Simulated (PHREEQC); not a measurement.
PHREEQC input (ion-association model, wateq4f.dat):

```
SOLUTION 1
  temp 60
  units mmol/kgw
  pH 7 charge
  Br 32
  Na 32
END
```

Output (species under 1e-08 mol/kgw left out):

```
Initial solution 1.

-----------------------------Solution composition------------------------------

	Elements           Molality       Moles

	Br                3.200e-02   3.200e-02
	Na                3.200e-02   3.200e-02

----------------------------Description of solution----------------------------

                                       pH  =   6.508      Charge balance
                                       pe  =   4.000
                        Activity of water  =   0.999
                 Ionic strength (mol/kgw)  =   3.200e-02
                       Mass of water (kg)  =   1.000e+00
                 Total alkalinity (eq/kg)  =  -3.142e-18
                       Temperature (°C)  =  60.00
                  Electrical balance (eq)  =   5.526e-17
 Percent error, 100*(Cat-|An|)/(Cat+|An|)  =   0.00
                               Iterations  =   4
                                  Total H  = 1.110124e+02
                                  Total O  = 5.550622e+01

----------------------------Distribution of species----------------------------

                                               Log       Log       Log    mole V
   Species          Molality    Activity  Molality  Activity     Gamma  cm³/mol

   H+              3.595e-07   3.106e-07    -6.444    -6.508    -0.063      0.00
   OH-             3.595e-07   2.985e-07    -6.444    -6.525    -0.081     (0)
   H2O             5.551e+01   9.989e-01     1.744    -0.000     0.000     18.32
Br            3.200e-02
   Br-             3.200e-02   2.676e-02    -1.495    -1.572    -0.078     (0)
Na            3.200e-02
   Na+             3.200e-02   2.684e-02    -1.495    -1.571    -0.076     (0)

------------------------------Saturation indices-------------------------------

  Phase               SI** log IAP   log K(333 K,   1 atm)

  H2(g)           -21.02    -24.30   -3.29  H2
  H2O(g)           -0.70     -0.00    0.70  H2O
  O2(g)           -30.61    -33.67   -3.06  O2

**For a gas, SI = log10(fugacity). Fugacity = pressure * phi / 1 atm.
  For ideal gases, phi = 1.
```

No solid was allowed to form. At this temperature some constants are extrapolated from 25 °C, and those without enthalpy data are left unchanged. Rows of some solids may be left out of the saturation table. The pe isn't typed and stays at its default of 4, so the indices of metals, sulfur and redox gases mean little. Solids whose constants lack an enthalpy keep their 25 °C log K in the table.
